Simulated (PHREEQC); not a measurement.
PHREEQC input (ion-association model, wateq4f.dat):

```
SOLUTION 1
  temp 5
  units mmol/kgw
  pH 7 charge
  S(6) 48
  Cu(2) 48
  B 4.4
  F 17.6
  Cl 0.11
  Na 0.11
END
```

Output (species under 1e-12 mol/kgw left out):

```
Initial solution 1.

-----------------------------Solution composition------------------------------

	Elements           Molality       Moles

	B                 4.400e-03   4.400e-03
	Cl                1.100e-04   1.100e-04
	Cu(2)             4.800e-02   4.800e-02
	F                 1.760e-02   1.760e-02
	Na                1.100e-04   1.100e-04
	S(6)              4.800e-02   4.800e-02

----------------------------Description of solution----------------------------

                                       pH  =   2.611      Charge balance
                                       pe  =   4.000
                        Activity of water  =   0.999
                 Ionic strength (mol/kgw)  =   1.165e-01
                       Mass of water (kg)  =   1.000e+00
                 Total alkalinity (eq/kg)  =  -1.760e-02
                       Temperature (°C)  =   5.00
                  Electrical balance (eq)  =   5.246e-15
 Percent error, 100*(Cat-|An|)/(Cat+|An|)  =   0.00
                               Iterations  =  10
                                  Total H  = 1.110229e+02
                                  Total O  = 5.570125e+01

----------------------------Distribution of species----------------------------

                                               Log       Log       Log    mole V
   Species          Molality    Activity  Molality  Activity     Gamma  cm³/mol

   H+              2.971e-03   2.447e-03    -2.527    -2.611    -0.084      0.00
   OH-             1.000e-12   7.560e-13   -12.000   -12.121    -0.121     (0)
   H2O             5.551e+01   9.985e-01     1.744    -0.001     0.000     18.02
B             4.400e-03
   BF4-            3.140e-03   2.317e-03    -2.503    -2.635    -0.132     (0)
   H3BO3           8.444e-04   8.674e-04    -3.073    -3.062     0.012     (0)
   BF3OH-          3.274e-04   2.415e-04    -3.485    -3.617    -0.132     (0)
   BF2(OH)2-       8.811e-05   6.501e-05    -4.055    -4.187    -0.132     (0)
   BF(OH)3-        3.493e-07   2.577e-07    -6.457    -6.589    -0.132     (0)
   H2BO3-          1.870e-10   1.379e-10    -9.728    -9.860    -0.132     (0)
Cl            1.100e-04
   Cl-             1.088e-04   8.262e-05    -3.963    -4.083    -0.120     (0)
   CuCl+           1.153e-06   8.812e-07    -5.938    -6.055    -0.117     (0)
   CuCl2           3.019e-11   3.101e-11   -10.520   -10.509     0.012     (0)
Cu(2)         4.800e-02
   Cu+2            2.876e-02   1.132e-02    -1.541    -1.946    -0.405     (0)
   CuSO4           1.904e-02   1.955e-02    -1.720    -1.709     0.012     (0)
   CuF+            2.029e-04   1.581e-04    -3.693    -3.801    -0.108     (0)
   CuCl+           1.153e-06   8.812e-07    -5.938    -6.055    -0.117     (0)
   CuOH+           6.045e-08   4.620e-08    -7.219    -7.335    -0.117     (0)
   Cu2(OH)2+2      3.019e-10   1.111e-10    -9.520    -9.954    -0.434     (0)
   Cu(OH)2         3.835e-11   3.939e-11   -10.416   -10.405     0.012     (0)
   CuCl2           3.019e-11   3.101e-11   -10.520   -10.509     0.012     (0)
F             1.760e-02
   BF4-            3.140e-03   2.317e-03    -2.503    -2.635    -0.132     (0)
   HF              2.365e-03   2.430e-03    -2.626    -2.614     0.012     (0)
   F-              1.236e-03   9.341e-04    -2.908    -3.030    -0.121     (0)
   BF3OH-          3.274e-04   2.415e-04    -3.485    -3.617    -0.132     (0)
   CuF+            2.029e-04   1.581e-04    -3.693    -3.801    -0.108     (0)
   BF2(OH)2-       8.811e-05   6.501e-05    -4.055    -4.187    -0.132     (0)
   H2F2            2.981e-05   3.062e-05    -4.526    -4.514     0.012     (0)
   HF2-            9.356e-06   7.073e-06    -5.029    -5.150    -0.121     (0)
   BF(OH)3-        3.493e-07   2.577e-07    -6.457    -6.589    -0.132     (0)
   NaF             4.303e-08   4.420e-08    -7.366    -7.355     0.012     (0)
Na            1.100e-04
   Na+             1.055e-04   8.223e-05    -3.977    -4.085    -0.108     (0)
   NaSO4-          4.499e-06   3.529e-06    -5.347    -5.452    -0.105     (0)
   NaF             4.303e-08   4.420e-08    -7.366    -7.355     0.012     (0)
S(6)          4.800e-02
   SO4-2           2.693e-02   9.810e-03    -1.570    -2.008    -0.439     (0)
   CuSO4           1.904e-02   1.955e-02    -1.720    -1.709     0.012     (0)
   HSO4-           2.032e-03   1.569e-03    -2.692    -2.805    -0.112     (0)
   NaSO4-          4.499e-06   3.529e-06    -5.347    -5.452    -0.105     (0)

------------------------------Saturation indices-------------------------------

  Phase               SI** log IAP   log K(278 K,   1 atm)

  Antlerite        -5.69      2.60    8.29  Cu3(OH)4SO4
  Atacamite        -8.47     -0.14    8.33  Cu2(OH)3Cl
  Brochantite      -9.47      5.87   15.34  Cu4(OH)6SO4
  Chalcanthite     -1.24     -3.96   -2.72  CuSO4:5H2O
  Cu(OH)2          -6.17      3.28    9.44  Cu(OH)2
  CuF2             -8.09     -8.01    0.08  CuF2
  CuF2:2H2O        -3.65     -8.01   -4.36  CuF2:2H2O
  CuOCuSO4        -14.08     -0.68   13.40  CuO:CuSO4
  CuSO4            -7.92     -3.95    3.97  CuSO4
  H2(g)           -13.22    -16.28   -3.06  H2
  H2O(g)           -2.07     -0.00    2.06  H2O
  Halite           -9.70     -8.17    1.53  NaCl
  Langite         -13.01      5.87   18.88  Cu4(OH)6SO4:H2O
  Melanothallite  -14.49    -10.11    4.38  CuCl2
  Mirabilite       -8.07    -10.18   -2.11  Na2SO4:10H2O
  O2(g)           -64.02    -66.74   -2.71  O2
  Tenorite         -5.15      3.28    8.42  CuO
  Thenardite      -10.03    -10.18   -0.15  Na2SO4

**For a gas, SI = log10(fugacity). Fugacity = pressure * phi / 1 atm.
  For ideal gases, phi = 1.
```

This is a speciation only: nothing precipitates in the calculation. Complexes and solids missing from the database can't appear. Constants without temperature data keep their 25 °C values here. Real BF4- forms and hydrolyses slowly; the run takes it at equilibrium. Rows of some solids may be left out of the saturation table. The pe isn't typed and stays at its default of 4, so the indices of metals, sulfur and redox gases mean little. Solids whose constants lack an enthalpy keep their 25 °C log K in the table.
